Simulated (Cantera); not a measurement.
A perfectly stirred reactor is fed with 2.85 % C2H6, 20.4 % O2, 76.8 % N2, at 1.01 bar; it is adiabatic with a 648 K inlet, and is followed from long to short residence time, starting on the burning branch (τ in s: 0.24, 0.11, 0.05, 0.023, 0.011, 0.0049, 0.0022, 0.001, 0.00047, 0.00021, 9.8e-05, 4.5e-05).

Computed with Cantera and GRI-Mech 3.0 (53 species, 325 reactions).

One state of this run: T (K) = 1759; x C2H6 = 1.14e-6; x O2 = 0.102; x CO2 = 0.0559; x CH2O = 3.86e-7; x CO = 0.000318. x: mole fraction; the columns are a selection and need not sum to one.

Question: Which value of τ (s) does it belong to?
A) 0.11
B) 0.0049
C) 9.8e-5
D) 0.011

Answer: A, 0.11
